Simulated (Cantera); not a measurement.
A closed system holds: 1 mol CHF₃, 0.14 mol H₂, at 1652 °C and 7.50 Torr.

Equilibrium computed with Cantera from the NASA thermochemical tables; the gas is ideal and each condensed phase is pure. Candidate condensed phases: C, C₆H₆, C₇H₈, C₈H₁₈; 95 gas species. Gases not in the tables: C₂F₆ and larger saturated fluorocarbons. The numbers say what is thermodynamically allowed, not how fast it happens.

Base state: HF 0.731, CF₄ 0.227, CF₂ 0.0279, F 0.0117, CF₃ 0.00178, CF 3.70e-5 (mole fractions); condensed: C(graphite).

Problem. What changes in the equilibrium state with this change: pressure from 7.50 Torr to 480 Torr?

Solution. 
| species | before | after |
|---|---|---|
| HF | 0.731 | 0.747 |
| CF₄ | 0.227 | 0.248 |
| CF₂ | 0.0279 | 0.00364 |
| F | 0.0117 | 0.000530 |
| CF | 3.70e-5 | 1.67e-6 |
| CHF₃ | 3.34e-6 | 2.85e-5 |
| C(graphite), mol | 0.550 | 0.567 |
